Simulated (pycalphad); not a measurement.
## Effect of Cu content in Mg-Cu-Si

Computed with pycalphad from the COST 507 light-alloy database (1999), at 1 atm. These are 1990s assessments: newer ones move some temperatures and phases. Amounts are mole fractions of atoms.

Task: One of these alloys has its liquidus at 643 °C, its solidus at 478 °C, and holds hcp 0.98, MG2SI 0.02, CUMG2 under 0.01 at 177 °C. Which?
A) Mg-0.09Cu-0.7Si (at.%)
B) Mg-1.11Cu-0.7Si (at.%)
C) Mg-0.74Cu-0.7Si (at.%)

Result: A, Mg-0.09Cu-0.7Si (at.%). The others: Mg-0.74Cu-0.7Si (at.%), liquidus 638, solidus 478; Mg-1.11Cu-0.7Si (at.%), liquidus 635, solidus 478

Database names, with the compositions (at.%) that they take in these runs: MG2SI: Mg 67 Si 33; CUMG2: Mg 67 Cu 33.
